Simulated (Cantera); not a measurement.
Cantera with NASA thermochemical tables; ideal gases at 1 bar, condensed phases pure. Values are per mole of reaction as written; species without (g) are pure solids or liquids, kept so even where they would boil at 1 bar.

### Question
Between 1400 and 2000 K, where is each reaction favourable under standard conditions?
- 6 K2SO4 ⇌ 3 S2(g) + 8 O3(g) + 12 K(g)
- 4 O(g) + K2S ⇌ K2SO4

### Answer
- 6 K2SO4 ⇌ 3 S2(g) + 8 O3(g) + 12 K(g): ΔG° is 6670 kJ at 1400 K and 5035 kJ at 2000 K; it stays positive (K < 1). ΔH° is 10375 kJ and ΔS° 2670 J/K at 2000 K.
- 4 O(g) + K2S ⇌ K2SO4: ΔG° is -1238 kJ at 1400 K and -898 kJ at 2000 K; it stays negative (K > 1). ΔH° is -2023 kJ and ΔS° -562 J/K at 2000 K.
